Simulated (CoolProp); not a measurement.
A single-stage vapour-compression cycle with R1234ze(E): evaporating at 323.15 K (dew point), condensing at 362.15 K (bubble point), superheat 10 K, subcooling 8 K, compressor efficiency 0.65, no pressure losses. Each further row changes one setting.

Values from CoolProp's reference Helmholtz-energy equation of state, Thol 2016.

```tsv
case	cooling COP	pressure ratio	discharge temperature (K)	refrigerating effect (kJ/kg)	volumetric capacity (kJ/m³)
as stated	4.16	2.43	377.2	108	5430
evaporating temperature 328.15 K	4.99	[?]	376.6	111	6350
condensing temperature 357.15 K	5.03	2.19	371.7	116	5840
subcooling 13 K	[?]	2.43	377.2	117	5860
superheat 20 K	4.28	2.43	[?]	119	[?]
compressor efficiency 0.55	3.52	2.43	380.6	108	5430
```

Problem. Complete the blanks.

Solution. 
- evaporating temperature 328.15 K, pressure ratio: 2.15
- subcooling 13 K, cooling COP: 4.49
- superheat 20 K, discharge temperature (K): 386.6
- superheat 20 K, volumetric capacity (kJ/m³): 5650
